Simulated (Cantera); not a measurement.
Cantera run:

```python
import numpy as np
import cantera as ct

gas_names = """
    H HNO HNO2 HNO3 HO2 H2 H2O H2O2 N NH NH2 NH3 NH2OH NO NO2 NO3 N2 N2H2 N2H4 N2O O OH O2 O3 Ti TiO
    TiO2
""".split()
cond_names = """
    H2O(s) H2O(L) Ti(a) Ti(b) Ti(L) TiN(s) TiN(L) TiO(a) TiO(b) TiO(L) TiO2(ru) TiO2(L) Ti2O3(a)
    Ti2O3(b) Ti2O3(L) Ti3O5(a) Ti3O5(b) Ti3O5(L) Ti4O7(s) Ti4O7(L)
""".split()


def load(file, names, dense=False):
    # The tables refer to 1 bar. Condensed volumes are neglected.
    table = {s.name: s for s in ct.Species.list_from_file(file)}
    out = []
    for n in names:
        d = dict(table[n].input_data)
        d["thermo"] = dict(d["thermo"], **{"reference-pressure": 1e5})
        if dense:
            d["equation-of-state"] = {"model": "constant-volume", "density": "1e6 g/cm^3"}
        out.append(ct.Species.from_dict(d))
    return out


gas = ct.Solution(thermo="ideal-gas", species=load("nasa_gas.yaml", gas_names))
cond = {s.name: ct.Solution(thermo="fixed-stoichiometry", species=[s], name=s.name)
        for s in load("nasa_condensed.yaml", cond_names, dense=True)}
atoms = {
    'TiN': {'Ti': 1, 'N': 1},
    'H2O': {'H': 2, 'O': 1},
}
top_T = {}  # K; cautious upper limits of use, not melting points


def equilibrate(T, P, feed):
    n = {}
    for name, mol in feed.items():
        for a, k in atoms[name].items():
            n[a] = n.get(a, 0.0) + k * mol
    gas.TPX = T, P, n
    mass = sum(n.values()) * gas.mean_molecular_weight
    gas.equilibrate("TP")
    valid = [c for c in cond.values() if c.min_temp <= T <= top_T.get(c.name, c.max_temp)]
    mix = ct.Mixture([(gas, mass / gas.mean_molecular_weight)] + [(c, 0.0) for c in valid])
    mix.T, mix.P = T, P
    mix.equilibrate("TP", solver="vcs", rtol=1e-11, max_steps=5000)
    return mix


results = []
T = 1650  # K
P = 250  # Pa
for m in [0.36, 0.43, 0.52, 0.62, 0.74, 0.89, 1.1, 1.3, 1.5, 1.8, 2.2, 2.6]:
    feed = {'TiN': 1, 'H2O': m}  # mol
    mix = equilibrate(T, P, feed)
    results.append((T, P, feed, dict(zip(mix.species_names, mix.species_moles))))
    x = sorted(zip(gas.X, gas.species_names), reverse=True)
    print(f"T = {T:g} K  P = {P:g} Pa  n(H2O) = {m:g} mol  gas = {mix.phase_moles(0):.4g} mol")
    print("   x: " + "  ".join(f"{s} {v:.3e}" for v, s in x if v > 1e-05))
    print("   condensed (mol): " + ("  ".join(f"{mix.phase(i).name} {mix.phase_moles(i):.4g}"
          for i in range(1, mix.n_phases) if mix.phase_moles(i) > 1e-12) or "none"))
```

It prints:

```
T = 1650 K  P = 250 Pa  n(H2O) = 0.36 mol  gas = 0.4804 mol
   x: H2 7.485e-01  N2 2.498e-01  H 1.572e-03  H2O 1.698e-04
   condensed (mol): TiN(s) 0.7601  Ti2O3(b) 0.12
T = 1650 K  P = 250 Pa  n(H2O) = 0.43 mol  gas = 0.5738 mol
   x: H2 7.485e-01  N2 2.498e-01  H 1.572e-03  H2O 1.698e-04
   condensed (mol): TiN(s) 0.7134  Ti2O3(b) 0.1433
T = 1650 K  P = 250 Pa  n(H2O) = 0.52 mol  gas = 0.6938 mol
   x: H2 7.485e-01  N2 2.498e-01  H 1.572e-03  H2O 1.698e-04
   condensed (mol): TiN(s) 0.6534  Ti2O3(b) 0.1733
T = 1650 K  P = 250 Pa  n(H2O) = 0.62 mol  gas = 0.8273 mol
   x: H2 7.485e-01  N2 2.498e-01  H 1.572e-03  H2O 1.698e-04
   condensed (mol): TiN(s) 0.5868  Ti2O3(b) 0.2066
T = 1650 K  P = 250 Pa  n(H2O) = 0.74 mol  gas = 0.9874 mol
   x: H2 7.485e-01  N2 2.498e-01  H 1.572e-03  H2O 1.698e-04
   condensed (mol): TiN(s) 0.5068  Ti2O3(b) 0.2466
T = 1650 K  P = 250 Pa  n(H2O) = 0.89 mol  gas = 1.188 mol
   x: H2 7.485e-01  N2 2.498e-01  H 1.572e-03  H2O 1.698e-04
   condensed (mol): TiN(s) 0.4068  Ti2O3(b) 0.2966
T = 1650 K  P = 250 Pa  n(H2O) = 1.1 mol  gas = 1.468 mol
   x: H2 7.485e-01  N2 2.498e-01  H 1.572e-03  H2O 1.698e-04
   condensed (mol): TiN(s) 0.2668  Ti2O3(b) 0.3666
T = 1650 K  P = 250 Pa  n(H2O) = 1.3 mol  gas = 1.735 mol
   x: H2 7.485e-01  N2 2.498e-01  H 1.572e-03  H2O 1.698e-04
   condensed (mol): TiN(s) 0.1335  Ti2O3(b) 0.4332
T = 1650 K  P = 250 Pa  n(H2O) = 1.5 mol  gas = 2.001 mol
   x: H2 7.485e-01  N2 2.498e-01  H 1.572e-03  H2O 1.698e-04
   condensed (mol): TiN(s) 0.0002265  Ti2O3(b) 0.4999
T = 1650 K  P = 250 Pa  n(H2O) = 1.8 mol  gas = 2.302 mol
   x: H2 7.595e-01  N2 2.172e-01  H2O 2.172e-02  H 1.583e-03
   condensed (mol): Ti4O7(s) 0.25
T = 1650 K  P = 250 Pa  n(H2O) = 2.2 mol  gas = 2.702 mol
   x: H2 7.394e-01  N2 1.850e-01  H2O 7.401e-02  H 1.562e-03
   condensed (mol): TiO2(ru) 1
T = 1650 K  P = 250 Pa  n(H2O) = 2.6 mol  gas = 3.102 mol
   x: H2 6.440e-01  H2O 1.934e-01  N2 1.612e-01  H 1.458e-03  OH 1.978e-05
   condensed (mol): TiO2(ru) 1
```

Cantera equilibrium calculation (NASA polynomials, part measured and part estimated; ideal gas, pure solids and liquids). Mutual solubility and eutectic melting of coexisting phases are not modelled. TiN: taken at fixed stoichiometry. Condensed phases not in the tables: Magnéli phases beyond Ti4O7.
